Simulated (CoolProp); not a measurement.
The fluid at 298.15 K and 0.237 MPa is compressed adiabatically to 1.46 MPa with isentropic efficiency 1. The same conditions are run with several fluids, on thermodynamics alone (safety and materials aside).

Model: reference Helmholtz-energy equation of state of each fluid (chloromethane (R40): Thol 2014; R1234yf: Lemmon 2022; R507A: Lemmon 2003; propane: Lemmon 2009; R134a: Tillner-Roth 1994), in CoolProp. Blends and air are pseudo-pure fits.

```json
[
 {"fluid": "chloromethane (R40)", "work (kJ/kg)": "(withheld)", "final temperature (K)": "(withheld)", "final density (kg/m³)": "(withheld)"},
 {"fluid": "R1234yf", "work (kJ/kg)": "38.2", "final temperature (K)": "354.1", "final density (kg/m³)": "(withheld)"},
 {"fluid": "R507A", "work (kJ/kg)": "46.3", "final temperature (K)": "360.6", "final density (kg/m³)": "55.3"},
 {"fluid": "propane", "work (kJ/kg)": "105", "final temperature (K)": "368.2", "final density (kg/m³)": "24.2"},
 {"fluid": "R134a", "work (kJ/kg)": "44.1", "final temperature (K)": "362.6", "final density (kg/m³)": "58.9"}
]
```

Some entries are withheld; supply them.


- chloromethane (R40), work (kJ/kg): 101
- chloromethane (R40), final temperature (K): 423.2
- chloromethane (R40), final density (kg/m³): 22.7
- R1234yf, final density (kg/m³): 70.9
